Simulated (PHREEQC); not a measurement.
Predominance of Mn at 25 °C: total Mn 1e-05 mol/kgw, in an inert sodium salt; pH is set by adding NaOH or an inert acid, and the ionic strength runs from 0.10 to 0.53 mol/kgw over the map. No CO2 enters from the air. The second axis is log10 of total C(4) in mol/kgw; Mn is present as Mn(2), closed to oxygen. The run lets Rhodochrosite, Pyrochroite precipitate or redissolve, and no other solid.  Each point names the form that holds most of the Mn.

Computed with PHREEQC (ion-association model, wateq4f.dat).

```
log total C(4) | pH from 1 to 9 in steps of 0.67
    -1 | aaaaaaaacbbbb
 -1.33 | aaaaaaaaabbbb
 -1.67 | aaaaaaaaabbbb
    -2 | aaaaaaaaaabbb
 -2.33 | aaaaaaaaaabbb
 -2.67 | aaaaaaaaaaabb
    -3 | aaaaaaaaaaabb
 -3.33 | aaaaaaaaaaaab
 -3.67 | aaaaaaaaaaaab
    -4 | aaaaaaaaaaaaa
 -4.33 | aaaaaaaaaaaaa
 -4.67 | aaaaaaaaaaaaa
    -5 | aaaaaaaaaaaaa
```

Key: a = Mn+2, b = Rhodochrosite (solid), c = MnHCO3+.

Phases and species missing from the database can't appear, and slow reactions may keep a real system off this map.
